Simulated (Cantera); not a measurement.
Input: 1 mol TiCl₄, 1.7 mol N₂, a varied amount of H₂, equilibrated at 1323 K and 18.8 Torr.

Method: chemical equilibrium by Gibbs-energy minimisation in Cantera with the NASA 1993 tables (ideal gas, pure condensed phases). Candidate condensed phases: NH₄Cl, Ti, TiCl₂, TiCl₃, TiCl₄, TiN; 17 gas species. TiN: taken at fixed stoichiometry. The numbers say what is thermodynamically allowed, not how fast it happens.

**Question.** At 58 mol H₂, list the 4 most abundant gas species with their mole fractions, and the condensed phases.

**Answer.** H₂ 0.915, HCl 0.0653, N₂ 0.0196, TiCl₃ 3.04e-5. Condensed: TiN(s).
